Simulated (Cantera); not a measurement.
An adiabatic, constant-pressure homogeneous reactor starts with CH4 : CO : O2 : N2 : H2O = 1 : 0.63 : 4.37 : 16.4 : 2.7 (molar parts), at 1498 K and 2330 Torr.

Model: GRI-Mech 3.0 (53 species, 325 reactions), integrated in Cantera.

x: mole fraction; the columns are a selection and need not sum to one.

```csv
t (s),T (K),x CH4,x CO,x O2,x HO2,x CH2CO,x H2O2,x C2H4
1.00e-6,1498,0.0398,0.0251,0.174,9.81e-8,<1e-12,6.93e-10,<1e-12
5.99e-6,1498,0.0398,0.0251,0.174,5.13e-7,9.83e-12,1.09e-8,4.37e-11
3.59e-5,1498,0.0398,0.0251,0.174,1.62e-6,5.70e-10,4.48e-8,2.72e-8
0.000215,1502,0.0389,0.0251,0.174,___,___,___,___
0.00129,2403,<1e-12,0.00270,0.0815,9.70e-6,<1e-12,5.22e-7,<1e-12
0.00774,2398,<1e-12,0.00266,0.0801,9.45e-6,<1e-12,5.12e-7,<1e-12
0.0464,2387,<1e-12,0.00255,0.0771,8.91e-6,<1e-12,4.90e-7,<1e-12
0.278,2386,<1e-12,0.00254,0.0767,8.85e-6,<1e-12,4.88e-7,<1e-12
1.67,2386,<1e-12,0.00254,0.0767,8.85e-6,<1e-12,4.88e-7,<1e-12
10.0,2386,<1e-12,0.00254,0.0767,8.85e-6,<1e-12,4.88e-7,<1e-12
```

Problem. Some entries are withheld; supply them.

Solution. 
- 0.000215, x HO2: 1.07e-5
- 0.000215, x CH2CO: 3.20e-7
- 0.000215, x H2O2: 3.51e-7
- 0.000215, x C2H4: 2.88e-5
